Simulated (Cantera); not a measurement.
**Dilute partial oxidation**

An isothermal, constant-pressure homogeneous reactor starts with 2.12 % C₂H₆, 1.35 % O₂, 96.5 % N₂, equivalence ratio 5.5, at 1575 K and 1.01 bar.

Detailed kinetics in Cantera: GRI-Mech 3.0 (53 species, 325 reactions). GRI-Mech 3.0 stops at C3 and has no aromatics, soot or wall deposition, so with more carbon than oxygen in the feed, carbon stays in small species such as C2H2 where larger ones or solid carbon would form.

```
t (s)       x C₂H₆      x O₂     x CO₂   x CH₂CO    x C₂H     x NO     x H₂
--------  --------  --------  --------  --------  -------  -------  -------
7.00e-5     0.0113    0.0123   4.65e-5  0.000126  2.03e-8  7.52e-9  0.00730
0.000262  0.000551   0.00650  0.000317  0.000766  2.11e-7  8.47e-8   0.0233
0.000979   5.92e-5   0.00191  0.000627  0.000169  1.05e-7  1.53e-7   0.0306
0.00366    1.59e-5  0.000552  0.000734   4.63e-5  3.89e-8  1.28e-7   0.0316
0.0137     3.62e-6  0.000119  0.000802   1.05e-5  1.45e-8  1.04e-7   0.0318
0.0512     1.27e-6   1.01e-5  0.000882   2.08e-6  8.03e-9  8.73e-8   0.0321
0.191      9.23e-7   7.24e-9   0.00105   1.45e-6  7.54e-9  5.95e-8   0.0329
0.715      5.49e-7    <1e-12   0.00126   1.34e-6  7.62e-9  1.85e-8   0.0348
2.67       2.53e-7    <1e-12   0.00117   1.06e-6  7.26e-9  5.83e-9   0.0379
10.0       1.20e-7    <1e-12  0.000800   5.30e-7  5.81e-9  4.85e-9   0.0432
```
x: mole fraction; the columns are a selection and need not sum to one.

Equilibrium at this temperature and pressure: C₂H₆ 1.36e-9, O₂ <1e-12, CO₂ 9.36e-9, CH₂CO 2.04e-9, C₂H 3.62e-10, NO <1e-12, H₂ 0.0528 (gas phase only).
